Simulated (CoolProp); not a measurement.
A single-stage vapour-compression cycle with the fluid: evaporating at 247.15 K (dew point), condensing at 277.15 K (bubble point), superheat 10 K, subcooling 8 K, compressor efficiency 0.85, no pressure losses. The same conditions are run with several fluids, on thermodynamics alone (safety and materials aside).

Values from CoolProp's reference Helmholtz-energy equation of state of each fluid (CH3F (R41): Lemmon 2006; n-butane: Bücker 2006; ammonia: Gao 2020; R21: Platzer 1990; R1234yf: Lemmon 2022; R227EA: Lemmon 2016). The equations of Platzer and Polt are older, rougher fits.

```tsv
fluid	cooling COP	pressure ratio	discharge temperature (K)	refrigerating effect (kJ/kg)	volumetric capacity (kJ/m³)
CH3F (R41)	5.90	2.42	322.2	362	[?]
n-butane	6.66	3.50	294.2	[?]	353
ammonia	6.19	3.44	355.3	1270	1510
R21	6.52	3.99	321.8	241	245
R1234yf	6.55	3.07	[?]	160	[?]
R227EA	6.56	3.46	284.6	119	[?]
```

Task: Some entries are withheld; supply them.

Result: 
- CH3F (R41), volumetric capacity (kJ/m³): 6310
- n-butane, refrigerating effect (kJ/kg): 373
- R1234yf, discharge temperature (K): 290.6
- R1234yf, volumetric capacity (kJ/m³): 1050
- R227EA, volumetric capacity (kJ/m³): 641
